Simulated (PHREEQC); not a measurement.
PHREEQC input (ion-association model, wateq4f.dat):

```
SOLUTION_SPECIES
  PO4-3 + 3H+ = H3PO4  # constants of phreeqc.dat
    -log_k 21.721
    -delta_h -10.1 kJ
SOLUTION 1
  temp 25
  units mmol/kgw
  pH 7 charge
  F 42.58
  Si 0.43
  P 0.16
  S(6) 0.98
END
```

Output (species under 1e-08 mol/kgw left out):

```
Initial solution 1.

-----------------------------Solution composition------------------------------

	Elements           Molality       Moles

	F                 4.258e-02   4.258e-02
	P                 1.600e-04   1.600e-04
	S(6)              9.800e-04   9.800e-04
	Si                4.300e-04   4.300e-04

----------------------------Description of solution----------------------------

                                       pH  =   2.211      Charge balance
                                       pe  =   4.000
                        Activity of water  =   0.999
                 Ionic strength (mol/kgw)  =   7.783e-03
                       Mass of water (kg)  =   1.000e+00
                 Total alkalinity (eq/kg)  =  -4.470e-02
                       Temperature (°C)  =  25.00
                  Electrical balance (eq)  =  -1.141e-14
 Percent error, 100*(Cat-|An|)/(Cat+|An|)  =  -0.00
                               Iterations  =  10
                                  Total H  = 1.110557e+02
                                  Total O  = 5.551078e+01

----------------------------Distribution of species----------------------------

                                               Log       Log       Log    mole V
   Species          Molality    Activity  Molality  Activity     Gamma  cm³/mol

   H+              6.680e-03   6.153e-03    -2.175    -2.211    -0.036      0.00
   H2O             5.551e+01   9.992e-01     1.744    -0.000     0.000     18.07
F             4.258e-02
   HF              3.060e-02   3.066e-02    -1.514    -1.513     0.001     (0)
   F-              3.650e-03   3.322e-03    -2.438    -2.479    -0.041     (0)
   H2F2            2.445e-03   2.449e-03    -2.612    -2.611     0.001     (0)
   SiF6-2          4.300e-04   2.994e-04    -3.367    -3.524    -0.157     (0)
   HF2-            4.293e-04   3.908e-04    -3.367    -3.408    -0.041     (0)
P             1.600e-04
   H2PO4-          8.758e-05   8.008e-05    -4.058    -4.096    -0.039     (0)
   H3PO4           7.241e-05   7.254e-05    -4.140    -4.139     0.001     (0)
S(6)          9.800e-04
   SO4-2           6.730e-04   4.683e-04    -3.172    -3.330    -0.158     (0)
   HSO4-           3.070e-04   2.801e-04    -3.513    -3.553    -0.040     (0)
Si            4.300e-04
   SiF6-2          4.300e-04   2.994e-04    -3.367    -3.524    -0.157     (0)

------------------------------Saturation indices-------------------------------

  Phase               SI** log IAP   log K(298 K,   1 atm)

  Chalcedony       -6.44     -9.99   -3.55  SiO2
  Cristobalite     -6.40     -9.99   -3.59  SiO2
  H2(g)           -12.42    -15.57   -3.15  H2
  H2O(g)           -1.51     -0.00    1.51  H2O
  O2(g)           -58.34    -61.24   -2.89  O2
  Quartz           -6.01     -9.99   -3.98  SiO2
  Silicagel        -6.97     -9.99   -3.02  SiO2
  SiO2(a)          -7.28     -9.99   -2.71  SiO2

**For a gas, SI = log10(fugacity). Fugacity = pressure * phi / 1 atm.
  For ideal gases, phi = 1.
```

Precipitation was switched off in this run. Complexes and solids missing from the database can't appear. wateq4f.dat counts part of the HF as a dimer, H2F2, which phreeqc.dat doesn't know; its constant is uncertain. H3PO4, which wateq4f.dat lacks, is added to it with the constant of phreeqc.dat. SiF6-2 is the database's only silicon fluoride. Rows of some solids may be left out of the saturation table. The pe isn't typed and stays at its default of 4, so the indices of metals, sulfur and redox gases mean little.
